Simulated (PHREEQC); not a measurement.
Make-up at 30 °C: 1.4 mol/kgw K2CO3 and 0.029 mol/kgw NaHCO3. Closed to the air; pH follows from the charge balance.

Model: Pitzer model, pitzer.dat, run in PHREEQC.

**Question.** Give the saturation index SI = log(IAP/K) of Natron (Na2CO3:10H2O), Kalicinite (KHCO3), before anything precipitates. Which could form?

**Answer.** Natron -4.25; Kalicinite -2.05. All of them are undersaturated. (pH 11.37.)

In brines, pH and single-ion activities rest on the MacInnes convention.
